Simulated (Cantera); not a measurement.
A Cantera script and its output.

```python
import numpy as np
import cantera as ct

gas = ct.Solution("gri30.yaml")
gas.TPX = 425, 53000, {'C2H6': 1, 'O2': 2.5, 'N2': 9.4}
flame = ct.FreeFlame(gas, width=0.062)
flame.set_refine_criteria(ratio=3, slope=0.08, curve=0.16)
flame.transport_model = "mixture-averaged"
flame.solve(loglevel=0, auto=True)
z, T = flame.grid, flame.T
thick = (T[-1] - T[0]) / np.gradient(T, z).max()
show = ['C2H6', 'O2', 'CH2CO', 'C2H', 'O', 'HO2']
print(f"laminar burning velocity  {flame.velocity[0] * 100:.3f} cm/s")
print(f"burnt temperature         {T[-1]:.1f} K")
print(f"thermal thickness         {thick * 1e3:.4f} mm")
print(f"grid points               {len(z)}")
z0 = z[flame.heat_release_rate.argmax()]
print(f"{'z/mm':>9s}{'T/K':>9s}{'u/(m/s)':>9s}" + "".join(f"{s:>11s}" for s in show))
rows = []
for k in (-3, -2, -1.5, -1, -0.5, -0.25, 0, 0.25, 0.5, 1, 2, 4, 8):
    zz = z0 + k * thick
    rows.append([k * thick, np.interp(zz, z, T), np.interp(zz, z, flame.velocity),
                 *(np.interp(zz, z, flame.X[gas.species_index(s)]) for s in show)])
    print(f"{rows[-1][0] * 1e3:9.3f}{rows[-1][1]:9.1f}{rows[-1][2]:9.3f}" + "".join(f"{x:11.3e}" for x in rows[-1][3:]))
```

It prints:

```
laminar burning velocity  58.803 cm/s
burnt temperature         2103.8 K
thermal thickness         0.7265 mm
grid points               147
     z/mm      T/K  u/(m/s)       C2H6         O2      CH2CO        C2H          O        HO2
   -2.180    425.4    0.590  7.729e-02  1.932e-01  1.178e-08  1.781e-28  4.205e-16  1.724e-07
   -1.453    428.1    0.597  7.692e-02  1.920e-01  1.689e-07  1.431e-25  1.304e-13  1.508e-06
   -1.090    440.9    0.619  7.627e-02  1.899e-01  1.586e-06  9.649e-23  9.037e-12  8.591e-06
   -0.727    532.6    0.760  7.311e-02  1.804e-01  2.585e-05  1.092e-17  2.435e-09  7.771e-05
   -0.363    996.3    1.478  4.911e-02  1.338e-01  3.979e-04  1.821e-10  1.262e-06  3.196e-04
   -0.182   1401.1    2.142  2.030e-02  8.818e-02  1.004e-03  5.578e-08  3.024e-05  2.199e-04
    0.000   1758.5    2.752  1.459e-03  4.146e-02  8.509e-04  2.366e-06  2.518e-04  7.155e-05
    0.182   1938.0    3.047  1.039e-05  1.477e-02  1.547e-04  4.829e-06  4.884e-04  8.211e-06
    0.363   1996.7    3.135  7.438e-08  4.951e-03  1.800e-05  2.046e-06  4.967e-04  1.254e-06
    0.727   2022.8    3.165  9.299e-11  9.203e-04  7.356e-07  1.662e-07  4.124e-04  2.209e-07
    1.453   2035.9    3.177  1.010e-14  4.171e-04  8.749e-09  2.041e-09  3.327e-04  1.237e-07
    2.906   2050.6    3.197  7.100e-19  3.025e-04  1.913e-11  4.017e-12  2.466e-04  9.311e-08
    5.812   2068.8    3.221  1.899e-22  1.871e-04  6.330e-15  1.040e-15  1.521e-04  5.997e-08
```

Detailed kinetics in Cantera: GRI-Mech 3.0 (53 species, 325 reactions). Burning velocities carry a grid error of a few per cent, more on coarse grids.
